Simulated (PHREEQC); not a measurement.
PHREEQC input (ion-association model, phreeqc.dat):

```
SOLUTION 1
  temp 25
  units mmol/kgw
  pH 7 charge
  P 5.3
  K 6
  F 0.41
  Na 0.41
  Cl 0.7
  N(5) 4.4
END
```

Output:

```
Initial solution 1.

-----------------------------Solution composition------------------------------

	Elements           Molality       Moles

	Cl                7.000e-04   7.000e-04
	F                 4.100e-04   4.100e-04
	K                 6.000e-03   6.000e-03
	N(5)              4.400e-03   4.400e-03
	Na                4.100e-04   4.100e-04
	P                 5.300e-03   5.300e-03

----------------------------Description of solution----------------------------

                                       pH  =   2.599      Charge balance
                                       pe  =   4.000
    Specific Conductance (µS/cm,  25°C)  = 1795
                        Density (g/cm³)  =   0.99771
                               Volume (L)  =   1.00336
                        Activity of water  =   1.000
                 Ionic strength (mol/kgw)  =   9.160e-03
                       Mass of water (kg)  =   1.000e+00
                 Total alkalinity (eq/kg)  =  -4.400e-03
                       Temperature (°C)  =  25.00
                  Electrical balance (eq)  =  -2.799e-16
 Percent error, 100*(Cat-|An|)/(Cat+|An|)  =  -0.00
                               Iterations  =  10
                                  Total H  = 1.110274e+02
                                  Total O  = 5.554062e+01

----------------------------Distribution of species----------------------------

                                               Log       Log       Log    mole V
   Species          Molality    Activity  Molality  Activity     Gamma  cm³/mol

   H+              2.750e-03   2.519e-03    -2.561    -2.599    -0.038      0.00
   OH-             4.445e-12   4.017e-12   -11.352   -11.396    -0.044     -4.04
   H2O             5.551e+01   9.997e-01     1.744    -0.000     0.000     18.07
Cl            7.000e-04
   Cl-             7.000e-04   6.331e-04    -3.155    -3.199    -0.044     18.13
F             4.100e-04
   HF              3.168e-04   3.174e-04    -3.499    -3.498     0.001     12.50
   F-              9.298e-05   8.403e-05    -4.032    -4.076    -0.044     -1.26
   HF2-            1.130e-07   1.023e-07    -6.947    -6.990    -0.043     22.12
   NaF             1.794e-08   1.797e-08    -7.746    -7.745     0.001      7.26
H(0)          8.966e-17
   H2              4.483e-17   4.493e-17   -16.348   -16.348     0.001     28.61
K             6.000e-03
   K+              6.000e-03   5.424e-03    -2.222    -2.266    -0.044      9.06
   KHPO4-          1.034e-09   9.391e-10    -8.986    -9.027    -0.042     38.18
N(5)          4.400e-03
   NO3-            4.400e-03   3.971e-03    -2.357    -2.401    -0.045     29.55
Na            4.100e-04
   Na+             4.100e-04   3.718e-04    -3.387    -3.430    -0.043     -1.39
   NaF             1.794e-08   1.797e-08    -7.746    -7.745     0.001      7.26
   NaHPO4-         7.086e-11   6.437e-11   -10.150   -10.191    -0.042     34.12
   NaOH            1.490e-25   1.493e-25   -24.827   -24.826     0.001     (0)
O(0)          0.000e+00
   O2              0.000e+00   0.000e+00   -59.686   -59.685     0.001     30.40
P             5.300e-03
   H2PO4-          3.966e-03   3.603e-03    -2.402    -2.443    -0.042     33.28
   H3PO4           1.333e-03   1.336e-03    -2.875    -2.874     0.001     47.41
   HPO4-2          1.310e-07   8.880e-08    -6.883    -7.052    -0.169      6.95
   KHPO4-          1.034e-09   9.391e-10    -8.986    -9.027    -0.042     38.18
   NaHPO4-         7.086e-11   6.437e-11   -10.150   -10.191    -0.042     34.12
   PO4-3           3.903e-17   1.589e-17   -16.409   -16.799    -0.390    -22.70

------------------------------Saturation indices-------------------------------

  Phase               SI** log IAP   log K(298 K,   1 atm)

  H2(g)           -13.25    -16.35   -3.10  H2
  H2O(g)           -1.50     -0.00    1.50  H2O
  Halite           -8.20     -6.63    1.57  NaCl
  O2(g)           -56.79    -59.69   -2.89  O2
  Sylvite          -6.36     -5.46    0.90  KCl

**For a gas, SI = log10(fugacity). Fugacity = pressure * phi / 1 atm.
  For ideal gases, phi = 1.
```

Precipitation was switched off in this run. Rows of some solids may be left out of the saturation table. The pe isn't typed and stays at its default of 4, so the indices of metals, sulfur and redox gases mean little.
